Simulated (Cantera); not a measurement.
A perfectly stirred reactor is fed with 3.91 % C2H4, 20.2 % O2, 75.9 % N2, equivalence ratio 0.58, at 11.0 bar; it is adiabatic with a 725 K inlet, and is followed from long to short residence time, starting on the burning branch (τ in s: 0.04, 0.016, 0.0067, 0.0028, 0.0011, 0.00047, 0.00019, 8e-05, 3.3e-05, 1.4e-05).

Model: GRI-Mech 3.0 (53 species, 325 reactions), integrated in Cantera. GRI-Mech 3.0 was tuned for natural gas; its chemistry of ethylene as a main component is partial and can be far from experiment.

One state of this run: T (K) = 2105; x C2H4 = 5.08e-6; x O2 = 0.0846; x HO2 = 4.14e-6; x NO = 0.000223; x C2H6 = 2.45e-12. x: mole fraction; the columns are a selection and need not sum to one.

**Question.** Which value of τ (s) does it belong to?
A) 0.00019
B) 0.0028
C) 0.0067
D) 1.4e-5

**Answer.** C, 0.0067
